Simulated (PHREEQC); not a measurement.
PHREEQC input (ion-association model, phreeqc.dat):

```
SOLUTION 1
  temp 25
  units mmol/kgw
  pH 7 charge
  F 2.7
  Si 0.015
END
```

Output (species under 1e-12 mol/kgw left out):

```
Initial solution 1.

-----------------------------Solution composition------------------------------

	Elements           Molality       Moles

	F                 2.700e-03   2.700e-03
	Si                1.500e-05   1.500e-05

----------------------------Description of solution----------------------------

                                       pH  =   2.983      Charge balance
                                       pe  =   4.000
    Specific Conductance (µS/cm,  25°C)  = 423
                        Density (g/cm³)  =   0.99708
                               Volume (L)  =   1.00298
                        Activity of water  =   1.000
                 Ionic strength (mol/kgw)  =   1.087e-03
                       Mass of water (kg)  =   1.000e+00
                 Total alkalinity (eq/kg)  =  -2.700e-03
                       Temperature (°C)  =  25.00
                  Electrical balance (eq)  =  -5.380e-14
 Percent error, 100*(Cat-|An|)/(Cat+|An|)  =  -0.00
                               Iterations  =  12
                                  Total H  = 1.110151e+02
                                  Total O  = 5.550624e+01

----------------------------Distribution of species----------------------------

                                               Log       Log       Log    mole V
   Species          Molality    Activity  Molality  Activity     Gamma  cm³/mol

   H+              1.077e-03   1.039e-03    -2.968    -2.983    -0.015      0.00
   OH-             1.011e-11   9.738e-12   -10.995   -11.012    -0.016     -4.11
   H2O             5.551e+01   9.999e-01     1.744    -0.000     0.000     18.07
F             2.700e-03
   HF              1.576e-03   1.576e-03    -2.802    -2.802     0.000     12.50
   F-              1.050e-03   1.011e-03    -2.979    -2.995    -0.016     -1.31
   SiF6-2          1.030e-05   8.889e-06    -4.987    -5.051    -0.064     42.58
   HF2-            6.347e-06   6.116e-06    -5.197    -5.214    -0.016     22.06
Si            1.500e-05
   SiF6-2          1.030e-05   8.889e-06    -4.987    -5.051    -0.064     42.58
   H4SiO4          4.704e-06   4.705e-06    -5.328    -5.327     0.000     52.08

------------------------------Saturation indices-------------------------------

  Phase               SI** log IAP   log K(298 K,   1 atm)

  Chalcedony       -1.78     -5.33   -3.55  SiO2
  H2(g)           -14.02    -17.12   -3.10  H2
  H2O(g)           -1.50     -0.00    1.50  H2O
  O2(g)           -55.25    -58.15   -2.89  O2
  Quartz           -1.35     -5.33   -3.98  SiO2
  SiO2(a)          -2.62     -5.33   -2.71  SiO2

**For a gas, SI = log10(fugacity). Fugacity = pressure * phi / 1 atm.
  For ideal gases, phi = 1.
```

Precipitation was switched off in this run. SiF6-2 is the database's only silicon fluoride. Rows of some solids may be left out of the saturation table. The pe isn't typed and stays at its default of 4, so the indices of metals, sulfur and redox gases mean little.
